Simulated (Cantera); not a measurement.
A perfectly stirred reactor is fed with C2H6 : O2 : N2 = 1 : 3.65 : 13.7 (molar parts), at 200000 Pa; it is adiabatic with a 475 K inlet, and is followed from long to short residence time, starting on the burning branch (τ in s: 0.21, 0.1, 0.052, 0.026, 0.013, 0.0066, 0.0033, 0.0017, 0.00084, 0.00042, 0.00021, 0.00011, 5.3e-05).

Detailed kinetics in Cantera: GRI-Mech 3.0 (53 species, 325 reactions).

Task: Predict: blow-out, bracketed by the residence times tried; x(C2H6) at τ = 0.210 s; x(O2) at τ = 0.210 s; x(NO) at τ = 0.210 s; x(C2H4) at τ = 0.210 s; x(H) at τ = 0.210 s; x(C2H6) at τ = 3.30 ms; x(O2) at τ = 3.30 ms; x(NO) at τ = 3.30 ms; x(C2H4) at τ = 3.30 ms; x(H) at τ = 3.30 ms.

Result: 
- blow-out, bracketed by the residence times tried = burning at 53.0 µs, the shortest tried
- x(C2H6) at τ = 0.210 s = 4.32e-8
- x(O2) at τ = 0.210 s = 0.0114
- x(NO) at τ = 0.210 s = 0.00303
- x(C2H4) at τ = 0.210 s = 1.05e-7
- x(H) at τ = 0.210 s = 0.000453
- x(C2H6) at τ = 3.30 ms = 2.48e-6
- x(O2) at τ = 3.30 ms = 0.0167
- x(NO) at τ = 3.30 ms = 0.000555
- x(C2H4) at τ = 3.30 ms = 4.70e-6
- x(H) at τ = 3.30 ms = 0.00144
